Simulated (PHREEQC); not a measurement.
PHREEQC input (ion-association model, phreeqc.dat):

```
SOLUTION 1
  temp 20
  units mol/kgw
  pH 7 charge
  Cl 0.13
  Cu(2) 0.065
  B 0.16015
  F 0.0006
END
```

Output (species under 1e-08 mol/kgw left out):

```
Initial solution 1.

-----------------------------Solution composition------------------------------

	Elements           Molality       Moles

	B                 1.601e-01   1.601e-01
	Cl                1.300e-01   1.300e-01
	Cu(2)             6.500e-02   6.500e-02
	F                 6.000e-04   6.000e-04

----------------------------Description of solution----------------------------

                                       pH  =   3.469      Charge balance
                                       pe  =   4.000
    Specific Conductance (µS/cm,  20°C)  = 10507
                        Density (g/cm³)  =   1.00980
                               Volume (L)  =   1.00877
                        Activity of water  =   0.994
                 Ionic strength (mol/kgw)  =   1.843e-01
                       Mass of water (kg)  =   1.000e+00
                 Total alkalinity (eq/kg)  =  -6.000e-04
                       Temperature (°C)  =  20.00
                  Electrical balance (eq)  =  -3.666e-17
 Percent error, 100*(Cat-|An|)/(Cat+|An|)  =  -0.00
                               Iterations  =  14
                                  Total H  = 1.114933e+02
                                  Total O  = 5.598656e+01

----------------------------Distribution of species----------------------------

                                               Log       Log       Log    mole V
   Species          Molality    Activity  Molality  Activity     Gamma  cm³/mol

   H+              4.233e-04   3.395e-04    -3.373    -3.469    -0.096      0.00
   H2O             5.551e+01   9.940e-01     1.744    -0.003     0.000     18.05
B             1.601e-01
   H3BO3           1.600e-01   1.670e-01    -0.796    -0.777     0.018     38.83
   BF2(OH)2-       8.713e-05   6.549e-05    -4.060    -4.184    -0.124     (0)
   BF(OH)3-        1.408e-05   1.059e-05    -4.851    -4.975    -0.124     (0)
   BF3OH-          6.014e-06   4.521e-06    -5.221    -5.345    -0.124     (0)
   BF4-            1.415e-06   1.063e-06    -5.849    -5.973    -0.124     (0)
   H2BO3-          3.431e-07   2.579e-07    -6.465    -6.588    -0.124     (0)
Cl            1.300e-01
   Cl-             1.244e-01   9.002e-02    -0.905    -1.046    -0.141     18.26
   CuCl+           5.234e-03   3.801e-03    -2.281    -2.420    -0.139      2.47
   CuCl2           1.667e-04   1.739e-04    -3.778    -3.760     0.018     24.79
   CuCl3-          6.991e-08   5.077e-08    -7.155    -7.294    -0.139     (0)
Cu(2)         6.500e-02
   Cu+2            5.952e-02   2.012e-02    -1.225    -1.696    -0.471    -25.78
   CuCl+           5.234e-03   3.801e-03    -2.281    -2.420    -0.139      2.47
   CuCl2           1.667e-04   1.739e-04    -3.778    -3.760     0.018     24.79
   CuF+            7.809e-05   5.870e-05    -4.107    -4.231    -0.124     (0)
   CuOH+           8.114e-07   5.892e-07    -6.091    -6.230    -0.139     (0)
   Cu2(OH)2+2      2.871e-07   9.169e-08    -6.542    -7.038    -0.496     (0)
   CuCl3-          6.991e-08   5.077e-08    -7.155    -7.294    -0.139     (0)
F             6.000e-04
   F-              2.348e-04   1.679e-04    -3.629    -3.775    -0.145     -1.03
   BF2(OH)2-       8.713e-05   6.549e-05    -4.060    -4.184    -0.124     (0)
   CuF+            7.809e-05   5.870e-05    -4.107    -4.231    -0.124     (0)
   HF              7.497e-05   7.822e-05    -4.125    -4.107     0.018     12.26
   BF(OH)3-        1.408e-05   1.059e-05    -4.851    -4.975    -0.124     (0)
   BF3OH-          6.014e-06   4.521e-06    -5.221    -5.345    -0.124     (0)
   BF4-            1.415e-06   1.063e-06    -5.849    -5.973    -0.124     (0)
   HF2-            6.430e-08   4.834e-08    -7.192    -7.316    -0.124     22.17

------------------------------Saturation indices-------------------------------

  Phase               SI** log IAP   log K(293 K,   1 atm)

  H2(g)           -14.98    -18.07   -3.09  H2
  H2O(g)           -1.64     -0.00    1.63  H2O
  O2(g)           -55.04    -57.89   -2.85  O2

**For a gas, SI = log10(fugacity). Fugacity = pressure * phi / 1 atm.
  For ideal gases, phi = 1.
```

No solid was allowed to form. Real BF4- forms and hydrolyses slowly; the run takes it at equilibrium. Rows of some solids may be left out of the saturation table. The pe isn't typed and stays at its default of 4, so the indices of metals, sulfur and redox gases mean little. The printed conductance leaves out ions that have no diffusion coefficient in the database.
